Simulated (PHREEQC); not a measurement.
Part of a PHREEQC output (ion-association model, phreeqc.dat) (species under 1e-09 mol/kgw left out):

```
Initial solution 1.

-----------------------------Solution composition------------------------------

	Elements           Molality       Moles

	C(4)              1.200e-02   1.200e-02
	Cl                1.300e-02   1.300e-02
	K                 1.200e-02   1.200e-02
	Na                2.380e-02   2.380e-02
	P                 5.400e-03   5.400e-03

----------------------------Description of solution----------------------------

                                       pH  =   8.393      Charge balance
                                       pe  =   4.000
    Specific Conductance (µS/cm,  25°C)  = 3566
                        Density (g/cm³)  =   0.99911
                               Volume (L)  =   1.00362
                        Activity of water  =   0.999
                 Ionic strength (mol/kgw)  =   4.074e-02
                       Mass of water (kg)  =   1.000e+00
                 Total alkalinity (eq/kg)  =   1.740e-02
                       Total CO2 (mol/kg)  =   1.200e-02
                       Temperature (°C)  =  25.00
                  Electrical balance (eq)  =   5.247e-18
 Percent error, 100*(Cat-|An|)/(Cat+|An|)  =   0.00
                               Iterations  =   8
                                  Total H  = 1.110297e+02
                                  Total O  = 5.556373e+01

----------------------------Distribution of species----------------------------

                                               Log       Log       Log    mole V
   Species          Molality    Activity  Molality  Activity     Gamma  cm³/mol

   OH-             3.027e-06   2.497e-06    -5.519    -5.603    -0.084     -3.90
   H+              4.697e-09   4.049e-09    -8.328    -8.393    -0.064      0.00
   H2O             5.551e+01   9.989e-01     1.744    -0.000     0.000     18.07
C(4)          1.200e-02
   HCO3-           1.153e-02   9.685e-03    -1.938    -2.014    -0.076     24.94
   CO3-2           2.255e-04   1.122e-04    -3.647    -3.950    -0.303     -4.61
   NaHCO3          1.062e-04   1.072e-04    -3.974    -3.970     0.004      1.80
   CO2             8.744e-05   8.826e-05    -4.058    -4.054     0.004     34.43
   NaCO3-          4.935e-05   4.110e-05    -4.307    -4.386    -0.079     -0.68
Cl            1.300e-02
   Cl-             1.300e-02   1.076e-02    -1.886    -1.968    -0.082     18.23
K             1.200e-02
   K+              1.194e-02   9.867e-03    -1.923    -2.006    -0.083      9.15
   KHPO4-          5.661e-05   4.754e-05    -4.247    -4.323    -0.076     38.32
Na            2.380e-02
   Na+             2.353e-02   1.968e-02    -1.628    -1.706    -0.078     -1.24
   NaHPO4-         1.129e-04   9.482e-05    -3.947    -4.023    -0.076     36.44
   NaHCO3          1.062e-04   1.072e-04    -3.974    -3.970     0.004      1.80
   NaCO3-          4.935e-05   4.110e-05    -4.307    -4.386    -0.079     -0.68
P             5.400e-03
   HPO4-2          5.037e-03   2.471e-03    -2.298    -2.607    -0.309      7.35
   H2PO4-          1.919e-04   1.612e-04    -3.717    -3.793    -0.076     33.41
   NaHPO4-         1.129e-04   9.482e-05    -3.947    -4.023    -0.076     36.44
   KHPO4-          5.661e-05   4.754e-05    -4.247    -4.323    -0.076     38.32
   PO4-3           1.486e-06   2.752e-07    -5.828    -6.560    -0.732    -21.83

------------------------------Saturation indices-------------------------------

  Phase               SI** log IAP   log K(298 K,   1 atm)

  CO2(g)           -2.59     -4.05   -1.47  CO2
  H2(g)           -24.83    -27.94   -3.10  H2
  H2O(g)           -1.50     -0.00    1.50  H2O
  Halite           -5.24     -3.67    1.57  NaCl
  O2(g)           -33.62    -36.51   -2.89  O2
  Sylvite          -4.87     -3.97    0.90  KCl

**For a gas, SI = log10(fugacity). Fugacity = pressure * phi / 1 atm.
  For ideal gases, phi = 1.
```

Q: What share of the P does its main species hold, and what mean charge does dissolved P carry?

A: HPO4-2 holds 93 % of the P; over all its species the charge per P is -1.93.

No solid was allowed to form. Rows of some solids may be left out of the saturation table. The pe isn't typed and stays at its default of 4, so the indices of metals, sulfur and redox gases mean little.
